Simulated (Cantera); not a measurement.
Thermodynamics of thermal oxidation and active oxidation of silicon, feed Si + CO2 + H2

Charge: 1 mol Si, 0.33 mol CO2, 8 mol H2.

Method: chemical equilibrium by Gibbs-energy minimisation in Cantera with the NASA 1993 tables (ideal gas, pure condensed phases). Candidate condensed phases: C, C6H6, C7H8, C8H18, H2O, Si, SiC, SiO2; 123 gas species. Each liquid is taken as pure. Mutual solubility and eutectic melting of coexisting phases are not modelled. The tables hold silica as quartz up to 1696 K and as liquid above; real silica turns to tridymite and cristobalite and melts near 1996 K. Equilibrium is a limit: real reactors are often held back by kinetics, nucleation or transport.

Stable condensed phases:

```
T in K \ P in Pa
            0.10    0.75     5.6      42     320    2400   18000  130000 1000000
   2048        A       A       A       A       B       B       B       B       C
   1948        A       A       A       D       B       B       B       B       C
   1848        A       A       D       B       B       B       B       C       C
   1748        A       D       D       B       B       B       B       C       C
   1648        D       D       B       B       B       B       C       C       C
   1548        D       B       B       B       B       C       C       C       C
   1448        B       B       B       B       C       C       C       C       C
   1348        B       B       B       C       C       C       C       C       C
   1248        B       B       C       C       C       C       C       C       C
   1148        B       C       C       C       C       C       C       C       C
   1048        C       C       C       C       C       C       C       C       C
    948        C       C       C       C       C       C       C       C       C
```

A: gas only; B: Si + SiC; C: Si + SiC + SiO2; D: SiC.
